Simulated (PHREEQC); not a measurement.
Part of a PHREEQC output (ion-association model, phreeqc.dat) (species under 1e-09 mol/kgw left out):

```
Initial solution 1.

-----------------------------Solution composition------------------------------

	Elements           Molality       Moles

	Cl                1.900e-02   1.900e-02
	K                 1.900e-02   1.900e-02
	Na                8.300e-04   8.300e-04
	P                 5.000e-03   5.000e-03

----------------------------Description of solution----------------------------

                                       pH  =   2.580      Charge balance
                                       pe  =   4.000
    Specific Conductance (µS/cm,  20°C)  = 3254
                        Density (g/cm³)  =   0.99943
                               Volume (L)  =   1.00249
                        Activity of water  =   0.999
                 Ionic strength (mol/kgw)  =   2.280e-02
                       Mass of water (kg)  =   1.000e+00
                 Total alkalinity (eq/kg)  =  -4.170e-03
                       Temperature (°C)  =  20.00
                  Electrical balance (eq)  =   2.676e-17
 Percent error, 100*(Cat-|An|)/(Cat+|An|)  =   0.00
                               Iterations  =  10
                                  Total H  = 1.110266e+02
                                  Total O  = 5.552622e+01

----------------------------Distribution of species----------------------------

                                               Log       Log       Log    mole V
   Species          Molality    Activity  Molality  Activity     Gamma  cm³/mol

   H+              2.971e-03   2.630e-03    -2.527    -2.580    -0.053      0.00
   H2O             5.551e+01   9.992e-01     1.744    -0.000     0.000     18.05
Cl            1.900e-02
   Cl-             1.900e-02   1.638e-02    -1.721    -1.786    -0.064     18.01
K             1.900e-02
   K+              1.900e-02   1.637e-02    -1.721    -1.786    -0.065      8.93
   KHPO4-          2.783e-09   2.422e-09    -8.556    -8.616    -0.060     38.62
Na            8.300e-04
   Na+             8.300e-04   7.201e-04    -3.081    -3.143    -0.062     -1.59
P             5.000e-03
   H2PO4-          3.800e-03   3.308e-03    -2.420    -2.480    -0.060     33.45
   H3PO4           1.199e-03   1.206e-03    -2.921    -2.919     0.002     47.12
   HPO4-2          1.334e-07   7.589e-08    -6.875    -7.120    -0.245      7.28
   KHPO4-          2.783e-09   2.422e-09    -8.556    -8.616    -0.060     38.62

------------------------------Saturation indices-------------------------------

  Phase               SI** log IAP   log K(293 K,   1 atm)

  H2(g)           -13.20    -16.29   -3.09  H2
  H2O(g)           -1.63     -0.00    1.63  H2O
  Halite           -6.49     -4.93    1.57  NaCl
  O2(g)           -58.59    -61.45   -2.85  O2
  Sylvite          -4.45     -3.57    0.87  KCl

**For a gas, SI = log10(fugacity). Fugacity = pressure * phi / 1 atm.
  For ideal gases, phi = 1.
```

Question: What share of the P does its main species hold, and what mean charge does dissolved P carry?

Answer: H2PO4- holds 76 % of the P; over all its species the charge per P is -0.76.

Precipitation was switched off in this run. Rows of some solids may be left out of the saturation table. The pe isn't typed and stays at its default of 4, so the indices of metals, sulfur and redox gases mean little.
